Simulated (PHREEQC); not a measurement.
Dissolve 0.0023 mol NaH2PO4, 0.00094 mol Na2CO3 and 0.00051 mol HCl per kg of water at 25 °C. Closed to the air; pH follows from the charge balance.

Model: ion-association model, wateq4f.dat, run in PHREEQC.

No solid was allowed to form.

Q: Order these C species by the share of C that they hold, largest first: CO2, HCO3-, NaHCO3.

A: HCO3- (72 %), CO2 (28 %), NaHCO3 (0.15 %)

Q: Order these P species by the share of P that they hold, largest first: H2PO4-, NaHPO4-, HPO4-2.

A: H2PO4- (70 %), HPO4-2 (30 %), NaHPO4- (0.18 %)

The pH is 6.74 and the ionic strength 0.00486 mol/kgw. H3PO4, which wateq4f.dat lacks, is added to it with the constant of phreeqc.dat.
